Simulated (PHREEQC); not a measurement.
Predominance of As at 25 °C: total As 6e-06 mol/kgw, F 0.00079, C(4) 0.055, in an inert sodium salt; pH is set by adding NaOH or an inert acid, and the ionic strength runs from 0.17 to 0.37 mol/kgw over the map. No CO2 enters from the air. The second axis is pe, inside the stability field of water, with full redox equilibrium; C(-4) is shut off. Solids allowed: Arsenolite, As_native. Others were left out.  Each point names the form that holds most of the As.

The numbers come from PHREEQC with the ion-association model, wateq4f.dat.

Question: Which form predominates at each of these points? (1) pH 4, pe 15 (Eh 0.89 V); (2) pH 5, pe 1 (Eh 0.06 V); (3) pH 6, pe -2 (Eh -0.12 V); (4) pH 1, pe 18 (Eh 1.06 V).

Answer: (1) H2AsO4-; (2) H3AsO3 (aq); (3) H3AsO3 (aq); (4) H3AsO4 (aq).

Phases and species missing from the database can't appear, and slow reactions may keep a real system off this map.
